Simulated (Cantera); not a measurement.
What does this Cantera script print?

```python
import numpy as np
import cantera as ct

gas_names = """
    C CF CF2 CF3 CF4 CH CHF3 CH2 CH2F2 CH3 CH3F CH4 C2 C2F2 C2F4 C2H C2HF C2H2,acetylene C2H2,vinylidene
    C2H3,vinyl C2H4 C2H5 C2H6 C3 C3H3,propargyl C3H4,allene C3H4,propyne C3H4,cyclo- C3H5,allyl
    C3H6,propylene C3H6,cyclo- C3H7,n-propyl C3H7,i-propyl C3H8 C4 C4H2 C4H4,1,3-cyclo- C4H6,butadiene
    C4H6,2-butyne C4H6,cyclo- C4H8,1-butene C4H8,cis2-buten C4H8,tr2-butene C4H8,isobutene C4H8,cyclo-
    C4H9,n-butyl C4H9,i-butyl C4H9,s-butyl C4H9,t-butyl C4H10,isobutane C4H10,n-butane C5 C5H6,1,3cyclo-
    C5H8,cyclo- C5H10,1-pentene C5H10,cyclo- C5H11,pentyl C5H11,t-pentyl C5H12,n-pentane C5H12,i-pentane
    CH3C(CH3)2CH3 C6H2 C6H5,phenyl C6H6 C6H10,cyclo- C6H12,1-hexene C6H12,cyclo- C6H13,n-hexyl
    C7H7,benzyl C7H8 C7H14,1-heptene C7H15,n-heptyl C7H16,n-heptane C8H8,styrene C8H10,ethylbenz
    C8H16,1-octene C8H17,n-octyl C8H18,isooctane C8H18,n-octane C9H19,n-nonyl C10H8,naphthale
    C10H21,n-decyl C12H9,o-bipheny C12H10,bipheny F F2 H HF H2 H2F2 H3F3 H4F4 H5F5 H6F6 H7F7
""".split()
cond_names = """
    C(gr) C6H6(L) C7H8(L) C8H18(L),n-octa
""".split()


def load(file, names, dense=False):
    # The tables refer to 1 bar. Condensed volumes are neglected.
    table = {s.name: s for s in ct.Species.list_from_file(file)}
    out = []
    for n in names:
        d = dict(table[n].input_data)
        d["thermo"] = dict(d["thermo"], **{"reference-pressure": 1e5})
        if dense:
            d["equation-of-state"] = {"model": "constant-volume", "density": "1e6 g/cm^3"}
        out.append(ct.Species.from_dict(d))
    return out


gas = ct.Solution(thermo="ideal-gas", species=load("nasa_gas.yaml", gas_names))
cond = {s.name: ct.Solution(thermo="fixed-stoichiometry", species=[s], name=s.name)
        for s in load("nasa_condensed.yaml", cond_names, dense=True)}
atoms = {
    'C2F6': {'C': 2, 'F': 6},
    'H2': {'H': 2},
}
top_T = {'C(gr)': 4500}  # K; cautious upper limits of use, not melting points


def equilibrate(T, P, feed):
    n = {}
    for name, mol in feed.items():
        for a, k in atoms[name].items():
            n[a] = n.get(a, 0.0) + k * mol
    gas.TPX = T, P, n
    mass = sum(n.values()) * gas.mean_molecular_weight
    gas.equilibrate("TP")
    valid = [c for c in cond.values() if c.min_temp <= T <= top_T.get(c.name, c.max_temp)]
    mix = ct.Mixture([(gas, mass / gas.mean_molecular_weight)] + [(c, 0.0) for c in valid])
    mix.T, mix.P = T, P
    mix.equilibrate("TP", solver="vcs", rtol=1e-11, max_steps=5000)
    return mix


results = []
feed = {'C2F6': 1, 'H2': 2.3}  # mol
T = 1848.15  # K
P = 133.322  # Pa
mix = equilibrate(T, P, feed)
results.append((T, P, feed, dict(zip(mix.species_names, mix.species_moles))))
x = sorted(zip(gas.X, gas.species_names), reverse=True)
print(f"T = {T:g} K  P = {P:g} Pa  gas = {mix.phase_moles(0):.4g} mol")
print("   x: " + "  ".join(f"{s} {v:.3e}" for v, s in x if v > 0.0001))
print("   condensed (mol): " + ("  ".join(f"{mix.phase(i).name} {mix.phase_moles(i):.4g}"
      for i in range(1, mix.n_phases) if mix.phase_moles(i) > 1e-12) or "none"))
```

Result:

```
T = 1848.15 K  P = 133.322 Pa  gas = 5.06 mol
   x: HF 9.092e-01  CF4 5.545e-02  CF2 1.838e-02  F 1.641e-02  CF3 5.709e-04
   condensed (mol): C(gr) 1.623
```

Method: chemical equilibrium by Gibbs-energy minimisation in Cantera with the NASA 1993 tables (ideal gas, pure condensed phases). The feed counts by its element totals alone. Gases not in the tables: C2F6 and larger saturated fluorocarbons.
